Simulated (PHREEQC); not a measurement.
Model water analysis in mmol/kgw, 25 °C, pH 6.74, pe 2.9:

```
constituent           mmol/kgw
--------------------  --------
Na                        20.2
K                         3.34
Ca                        10.5
Mg                        1.63
Cl                        1.46
S(6)                      16.2
Alkalinity (meq/kgw)      13.6
Ba                        0.02
Fe(2)                   0.0977
F                        0.133
B                         0.31
Zn                     0.00763
Br                       0.114
```

Cl is adjusted to close the charge balance.
Valence states are taken as typed.

Computed with PHREEQC (ion-association model, wateq4f.dat).

Each row changes one thing in this solution. This is a speciation only: nothing precipitates in the calculation.

```tsv
case	ionic strength (mol/kgw)	HCO3- (mol/kgw)	SO4-2 (mol/kgw)	Ca+2 (mol/kgw)	CO2 (mol/kgw)	K+ (mol/kgw)	SI of Fluorite (CaF2)	SI of Gypsum (CaSO4:2H2O)
as made	0.0589	0.0129	0.0118	0.00682	0.00426	0.00323	+0.09	-0.21
temperature from 25 to 20 °C at the same typed pH	0.0594	0.0129	0.0119	0.00691	0.00458	0.00323	+0.16	-0.20
Alkalinity from 13.6 to 6.8 mmol/kgw	0.0593	0.00641	0.0118	0.00701	0.00212	0.00323	+0.10	-0.21
Fe(2) from 0.0977 to 0.293 mmol/kgw	0.0592	0.0128	0.0118	0.00683	0.00423	0.00323	+0.09	-0.22
all concentrations times 3 at the same typed pH	0.161	0.0367	0.0316	0.0173	0.0110	0.00937	+1.19	+0.35
```

Some of these states are supersaturated (in Barite, Siderite, Fluorite, for instance). Real BF4- forms and hydrolyses slowly; the run takes it at equilibrium. Fluoro complexes past AlF4- and FeF3 are missing from the database. The database's zinc carbonate complexes are estimates, stronger than later reviews accept.
